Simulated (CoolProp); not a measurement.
Acetone at 293.28 K and 0.00604 MPa is compressed adiabatically to 0.0115 MPa with isentropic efficiency 0.8. Each further row changes one setting.

The numbers come from the reference Helmholtz-energy equation of state, Lemmon 2006 in CoolProp. It is a short technical equation, of lower accuracy than the large ones.

```csv
case,work (kJ/kg),final temperature (K),final density (kg/m³)
as stated,34.8,320.1,0.253
efficiency 1,27.9,315.0,0.257
efficiency 0.65,42.9,325.9,0.248
```
